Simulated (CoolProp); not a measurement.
A single-stage vapour-compression cycle with the fluid: evaporating at 226.15 K (dew point), condensing at 262.15 K (bubble point), superheat 5 K, subcooling 8 K, compressor efficiency 0.65, no pressure losses. The same conditions are run with several fluids, on thermodynamics alone (safety and materials aside).

Model: reference Helmholtz-energy equation of state of each fluid (R152A: Outcalt 1996; isobutane: Bücker 2006; CH3F (R41): Lemmon 2006; R1234ze(E): Thol 2016; C2F6 (R116): Lemmon 2006; propylene: Lemmon 2013), in CoolProp.

Rank R152A, isobutane, CH3F (R41), R1234ze(E), C2F6 (R116), propylene by cooling COP, highest first.

isobutane (3.79), R1234ze(E) (3.76), R152A (3.74), propylene (3.72), CH3F (R41) (3.48), C2F6 (R116) (3.34)

```json
[
 {"fluid": "R152A", "pressure ratio": "5.38", "discharge temperature (K)": "318.8", "refrigerating effect (kJ/kg)": "309", "volumetric capacity (kJ/m³)": "351"},
 {"fluid": "isobutane", "pressure ratio": "5.26", "discharge temperature (K)": "293.0", "refrigerating effect (kJ/kg)": "342", "volumetric capacity (kJ/m³)": "207"},
 {"fluid": "CH3F (R41)", "pressure ratio": "3.41", "discharge temperature (K)": "335.7", "refrigerating effect (kJ/kg)": "383", "volumetric capacity (kJ/m³)": "3290"},
 {"fluid": "R1234ze(E)", "pressure ratio": "5.68", "discharge temperature (K)": "292.0", "refrigerating effect (kJ/kg)": "179", "volumetric capacity (kJ/m³)": "269"},
 {"fluid": "C2F6 (R116)", "pressure ratio": "3.28", "discharge temperature (K)": "274.6", "refrigerating effect (kJ/kg)": "74.6", "volumetric capacity (kJ/m³)": "2510"},
 {"fluid": "propylene", "pressure ratio": "3.98", "discharge temperature (K)": "306.9", "refrigerating effect (kJ/kg)": "382", "volumetric capacity (kJ/m³)": "902"}
]
```
